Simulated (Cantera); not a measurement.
Source: NASA polynomial tables (part measured, part estimated), evaluated in Cantera. Values are per mole of reaction as written; species without (g) are pure solids or liquids, kept so even where they would boil at 1 bar.

Between 773 and 1523 K, where is each reaction favourable under standard conditions?
- O(g) + PbCl₂ = PbO(g) + 2 Cl(g)


- O(g) + PbCl₂ = PbO(g) + 2 Cl(g): ΔG° is 218 kJ at 773 K and 66 kJ at 1523 K; it stays positive (K < 1). ΔH° is 351 kJ and ΔS° 187 J/K at 1523 K.
